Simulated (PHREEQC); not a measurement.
PHREEQC input (ion-association model, phreeqc.dat):

```
SOLUTION 1
  temp 25
  units mol/kgw
  pH 7 charge
  F 0.172444
  N(-3) 0.086
  Si 7.4e-05
  S(6) 0.00061
END
```

Output (species under 1e-08 mol/kgw left out):

```
Initial solution 1.

-----------------------------Solution composition------------------------------

	Elements           Molality       Moles

	F                 1.724e-01   1.724e-01
	N(-3)             8.600e-02   8.600e-02
	S(6)              6.100e-04   6.100e-04
	Si                7.400e-05   7.400e-05

----------------------------Description of solution----------------------------

                                       pH  =   3.051      Charge balance
                                       pe  =   4.000
    Specific Conductance (µS/cm,  25°C)  = 8865
                        Density (g/cm³)  =   0.99926
                               Volume (L)  =   1.00572
                        Activity of water  =   0.996
                 Ionic strength (mol/kgw)  =   8.739e-02
                       Mass of water (kg)  =   1.000e+00
                 Total alkalinity (eq/kg)  =  -8.766e-02
                       Temperature (°C)  =  25.00
                  Electrical balance (eq)  =   3.190e-17
 Percent error, 100*(Cat-|An|)/(Cat+|An|)  =   0.00
                               Iterations  =  21
                                  Total H  = 1.114438e+02
                                  Total O  = 5.550866e+01

----------------------------Distribution of species----------------------------

                                               Log       Log       Log    mole V
   Species          Molality    Activity  Molality  Activity     Gamma  cm³/mol

   H+              1.070e-03   8.888e-04    -2.971    -3.051    -0.080      0.00
   H2O             5.551e+01   9.959e-01     1.744    -0.002     0.000     18.07
F             1.724e-01
   HF              6.847e-02   6.986e-02    -1.164    -1.156     0.009     12.50
   F-              6.791e-02   5.241e-02    -1.168    -1.281    -0.113     -1.07
   HF2-            1.781e-02   1.405e-02    -1.749    -1.852    -0.103     22.31
   SiF6-2          7.400e-05   2.906e-05    -4.131    -4.537    -0.406     43.57
N(-3)         8.600e-02
   NH4+            8.583e-02   6.491e-02    -1.066    -1.188    -0.121     18.16
   NH4SO4-         1.730e-04   1.365e-04    -3.762    -3.865    -0.103     38.07
   NH3             4.079e-08   4.162e-08    -7.389    -7.381     0.009     24.42
S(6)          6.100e-04
   SO4-2           4.191e-04   1.632e-04    -3.378    -3.787    -0.409     15.51
   NH4SO4-         1.730e-04   1.365e-04    -3.762    -3.865    -0.103     38.07
   HSO4-           1.788e-05   1.411e-05    -4.748    -4.851    -0.103     40.52
Si            7.400e-05
   SiF6-2          7.400e-05   2.906e-05    -4.131    -4.537    -0.406     43.57

------------------------------Saturation indices-------------------------------

  Phase               SI** log IAP   log K(298 K,   1 atm)

  Chalcedony      -11.28    -14.83   -3.55  SiO2
  H2(g)           -14.15    -17.25   -3.10  H2
  H2O(g)           -1.50     -0.00    1.50  H2O
  NH3(g)           -9.18     -7.38    1.80  NH3
  O2(g)           -54.99    -57.88   -2.89  O2
  Quartz          -10.85    -14.83   -3.98  SiO2
  SiO2(a)         -12.12    -14.83   -2.71  SiO2

**For a gas, SI = log10(fugacity). Fugacity = pressure * phi / 1 atm.
  For ideal gases, phi = 1.
```

No solid was allowed to form. Species that the database lacks are ignored. SiF6-2 is the database's only silicon fluoride. Rows of some solids may be left out of the saturation table. The pe isn't typed and stays at its default of 4, so the indices of metals, sulfur and redox gases mean little. The printed conductance leaves out ions that have no diffusion coefficient in the database.
